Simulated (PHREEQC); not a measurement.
Part of a PHREEQC output (ion-association model, phreeqc.dat) (species under 1e-09 mol/kgw left out):

```
Initial solution 1.

-----------------------------Solution composition------------------------------

	Elements           Molality       Moles

	Cl                1.400e-03   1.400e-03
	F                 2.760e-01   2.760e-01
	Li                1.400e-03   1.400e-03
	Na                1.600e-02   1.600e-02

----------------------------Description of solution----------------------------

                                       pH  =   1.925      Charge balance
                                       pe  =   4.000
    Specific Conductance (µS/cm,  25°C)  = 5860
                        Density (g/cm³)  =   0.99977
                               Volume (L)  =   1.00617
                        Activity of water  =   0.995
                 Ionic strength (mol/kgw)  =   3.091e-02
                       Mass of water (kg)  =   1.000e+00
                 Total alkalinity (eq/kg)  =  -2.600e-01
                       Temperature (°C)  =  25.00
                  Electrical balance (eq)  =  -8.727e-14
 Percent error, 100*(Cat-|An|)/(Cat+|An|)  =  -0.00
                               Iterations  =   9
                                  Total H  = 1.112724e+02
                                  Total O  = 5.550622e+01

----------------------------Distribution of species----------------------------

                                               Log       Log       Log    mole V
   Species          Molality    Activity  Molality  Activity     Gamma  cm³/mol

   H+              1.361e-02   1.188e-02    -1.866    -1.925    -0.059      0.00
   H2O             5.551e+01   9.950e-01     1.744    -0.002     0.000     18.07
Cl            1.400e-03
   Cl-             1.400e-03   1.182e-03    -2.854    -2.927    -0.074     18.21
F             2.760e-01
   HF              2.325e-01   2.341e-01    -0.634    -0.631     0.003     12.50
   F-              1.560e-02   1.314e-02    -1.807    -1.882    -0.075     -1.18
   HF2-            1.391e-02   1.180e-02    -1.857    -1.928    -0.072     22.20
   NaF             1.016e-04   1.023e-04    -3.993    -3.990     0.003      7.26
Li            1.400e-03
   Li+             1.400e-03   1.201e-03    -2.854    -2.920    -0.067     -1.27
Na            1.600e-02
   Na+             1.590e-02   1.353e-02    -1.799    -1.869    -0.070     -1.27
   NaF             1.016e-04   1.023e-04    -3.993    -3.990     0.003      7.26

------------------------------Saturation indices-------------------------------

  Phase               SI** log IAP   log K(298 K,   1 atm)

  H2(g)           -11.90    -15.00   -3.10  H2
  H2O(g)           -1.51     -0.00    1.50  H2O
  Halite           -6.37     -4.80    1.57  NaCl
  O2(g)           -59.49    -62.38   -2.89  O2

**For a gas, SI = log10(fugacity). Fugacity = pressure * phi / 1 atm.
  For ideal gases, phi = 1.
```

Q: What share of the F does its main species hold, and what mean charge does dissolved F carry?

A: HF holds 84 % of the F; over all its species the charge per F is -0.11.

Precipitation was switched off in this run. Rows of some solids may be left out of the saturation table. The pe isn't typed and stays at its default of 4, so the indices of metals, sulfur and redox gases mean little. The printed conductance leaves out ions that have no diffusion coefficient in the database.
